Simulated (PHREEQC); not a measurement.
Predominance of Mn at 25 °C: total Mn 0.0003 mol/kgw, in an inert sodium salt; pH is set by adding NaOH or an inert acid, and the ionic strength runs from 0.10 to 0.25 mol/kgw over the map. No CO2 enters from the air. The second axis is pe, inside the stability field of water, with full redox equilibrium. Solids allowed: Pyrochroite, Pyrolusite, Manganite, Hausmannite, Bixbyite. Others were left out.  Each point names the form that holds most of the Mn.

All values are PHREEQC results (ion-association model, wateq4f.dat), not measurements.

Problem. At pe = 15.5, how does the predominant form change with pH (grid from 1 to 4, step 1)?

Solution. Mn+2 at pH 1 to 3; Pyrolusite (solid) at pH 4.

Problem. At pe = -7, how does the predominant form change with pH (grid from 8 to 13, step 1)?

Solution. Mn+2 at pH 8 to 9; Pyrochroite (solid) at pH 10 to 13.

Phases and species missing from the database can't appear, and slow reactions may keep a real system off this map.
